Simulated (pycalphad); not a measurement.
CALPHAD calculation (pycalphad, COST 507 light-alloy database (1999)), 1 atm. These are 1990s assessments: newer ones move some temperatures and phases. The system is extrapolated from its subsystems; higher-order compounds may be missing. Kinetics are ignored, which matters at the lower temperatures.

### Question
How does the equilibrium phase assembly of Al-2.29Zr-0.87Si (at.%) change on cooling from 1850 K to 530 K?

### Answer
```csv
T (K),phases above,phases below
1453.3,liquid,AL3ZR + liquid
927.9,AL3ZR + liquid,AL3ZR + fcc + liquid
924.4,AL3ZR + fcc + liquid,AL3ZR + fcc + SIZR
```
Changes were sought between steps of 40 K, so a narrower field can be missed.

Database names, with the compositions (at.%) that they take in these runs: AL3ZR: Al 75 Zr 25; SIZR: Zr 50 Si 50.
